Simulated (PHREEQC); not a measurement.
PHREEQC input (ion-association model, wateq4f.dat):

```
SOLUTION 1
  temp 25
  units mol/kgw
  pH 7 charge
  N(5) 0.15
  Pb 0.075
  Cl 0.0048
  Ni 0.0024
END
```

Output (species under 1e-12 mol/kgw left out):

```
Initial solution 1.

-----------------------------Solution composition------------------------------

	Elements           Molality       Moles

	Cl                4.800e-03   4.800e-03
	N(5)              1.500e-01   1.500e-01
	Ni                2.400e-03   2.400e-03
	Pb                7.500e-02   7.500e-02

----------------------------Description of solution----------------------------

                                       pH  =   4.435      Charge balance
                                       pe  =   4.000
                        Activity of water  =   0.997
                 Ionic strength (mol/kgw)  =   1.768e-01
                       Mass of water (kg)  =   1.000e+00
                 Total alkalinity (eq/kg)  =  -1.024e-16
                       Temperature (°C)  =  25.00
                  Electrical balance (eq)  =  -4.461e-14
 Percent error, 100*(Cat-|An|)/(Cat+|An|)  =  -0.00
                               Iterations  =   7
                                  Total H  = 1.110125e+02
                                  Total O  = 5.595626e+01

----------------------------Distribution of species----------------------------

                                               Log       Log       Log    mole V
   Species          Molality    Activity  Molality  Activity     Gamma  cm³/mol

   H+              4.575e-05   3.671e-05    -4.340    -4.435    -0.096      0.00
   OH-             3.791e-10   2.717e-10    -9.421    -9.566    -0.145     (0)
   H2O             5.551e+01   9.965e-01     1.744    -0.002     0.000     18.07
Cl            4.800e-03
   Cl-             3.037e-03   2.190e-03    -2.518    -2.660    -0.142     (0)
   PbCl+           1.749e-03   1.315e-03    -2.757    -2.881    -0.124     (0)
   NiCl+           5.596e-06   4.207e-06    -5.252    -5.376    -0.124     (0)
   PbCl2           4.382e-06   4.564e-06    -5.358    -5.341     0.018     (0)
   NiCl2           3.212e-08   3.346e-08    -7.493    -7.476     0.018     (0)
   PbCl3-          1.056e-08   7.940e-09    -7.976    -8.100    -0.124     (0)
   PbCl4-2         2.606e-11   8.323e-12   -10.584   -11.080    -0.496     (0)
N(5)          1.500e-01
   NO3-            1.240e-01   8.749e-02    -0.906    -1.058    -0.152     (0)
   PbNO3+          2.596e-02   1.951e-02    -1.586    -1.710    -0.124     (0)
Ni            2.400e-03
   Ni+2            2.394e-03   7.647e-04    -2.621    -3.116    -0.496     (0)
   NiCl+           5.596e-06   4.207e-06    -5.252    -5.376    -0.124     (0)
   NiCl2           3.212e-08   3.346e-08    -7.493    -7.476     0.018     (0)
   NiOH+           3.812e-09   2.866e-09    -8.419    -8.543    -0.124     (0)
Pb            7.500e-02
   Pb+2            4.721e-02   1.508e-02    -1.326    -1.822    -0.496     (0)
   PbNO3+          2.596e-02   1.951e-02    -1.586    -1.710    -0.124     (0)
   PbCl+           1.749e-03   1.315e-03    -2.757    -2.881    -0.124     (0)
   Pb2OH+3         3.513e-05   2.694e-06    -4.454    -5.570    -1.115     (0)
   PbOH+           1.062e-05   7.981e-06    -4.974    -5.098    -0.124     (0)
   PbCl2           4.382e-06   4.564e-06    -5.358    -5.341     0.018     (0)
   PbCl3-          1.056e-08   7.940e-09    -7.976    -8.100    -0.124     (0)
   Pb(OH)2         8.092e-11   8.428e-11   -10.092   -10.074     0.018     (0)
   PbCl4-2         2.606e-11   8.323e-12   -10.584   -11.080    -0.496     (0)
   Pb3(OH)4+2      7.683e-12   2.454e-12   -11.114   -11.610    -0.496     (0)

------------------------------Saturation indices-------------------------------

  Phase               SI** log IAP   log K(298 K,   1 atm)

  Bunsenite        -6.70      5.75   12.45  NiO
  Cotunnite        -2.37     -7.14   -4.77  PbCl2
  H2(g)           -16.87    -20.02   -3.15  H2
  H2O(g)           -1.51     -0.00    1.51  H2O
  Litharge         -5.67      7.05   12.72  PbO
  Massicot         -5.86      7.05   12.91  PbO
  Minium          -35.68     38.01   73.69  Pb3O4
  Ni(OH)2          -5.05      5.75   10.80  Ni(OH)2
  O2(g)           -49.45    -52.34   -2.89  O2
  Pb(OH)2          -1.10      7.05    8.15  Pb(OH)2
  Pb2O(OH)2       -12.11     14.09   26.20  PbO:Pb(OH)2
  Pb2O3           -30.08     30.96   61.04  Pb2O3
  PbMetal         -14.09     -9.82    4.27  Pb
  PbO:0.3H2O       -5.93      7.05   12.98  PbO:0.33H2O
  Plattnerite     -25.38     23.92   49.30  PbO2

**For a gas, SI = log10(fugacity). Fugacity = pressure * phi / 1 atm.
  For ideal gases, phi = 1.
```

No solid was allowed to form. Rows of some solids may be left out of the saturation table. The pe isn't typed and stays at its default of 4, so the indices of metals, sulfur and redox gases mean little.
